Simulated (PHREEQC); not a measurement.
0.67 mol of Pyrite (FeS2) reacts with 1 kg of water holding 0.004 mol/kgw H2SO4 at 25 °C by the database's rate law, with log area 0.9 (m² per mol), exponents 0.67, 0.5 (O2) and -0.11 (H+). O2 is buffered at 0.21 atm. No CO2 enters from the air. The run lets Hematite precipitate or redissolve, and no other solid.

Computed with PHREEQC (ion-association model, phreeqc.dat).

```tsv
time (s)	pH	dissolved Fe (mol/kgw)	dissolved S (mol/kgw)	Hematite (mol)
50000	2.20	7.04e-8	0.00410	2.43e-5
126000	2.19	7.88e-8	0.00424	6.11e-5
199000	2.17	8.74e-8	___	9.63e-5
315000	2.15	___	0.00461	0.000152
792000	2.09	1.81e-7	___	___
1990000	1.96	___	0.00773	0.000932
3150000	1.87	1.11e-6	0.00981	0.00145
5000000	1.77	2.69e-6	0.0130	0.00226
1.26e7	___	2.14e-5	___	0.00539
3.15e7	1.24	0.000216	0.0544	0.0125
5.00e7	1.10	0.000729	0.0806	0.0188
```

### Question
Fill in the missing entries.

### Answer

- 199000, dissolved S (mol/kgw): 0.00439
- 315000, dissolved Fe (mol/kgw): 1.02e-7
- 792000, dissolved S (mol/kgw): 0.00551
- 792000, Hematite (mol): 0.000379
- 1990000, dissolved Fe (mol/kgw): 5.26e-7
- 1.26e7, pH: 1.52
- 1.26e7, dissolved S (mol/kgw): 0.0256
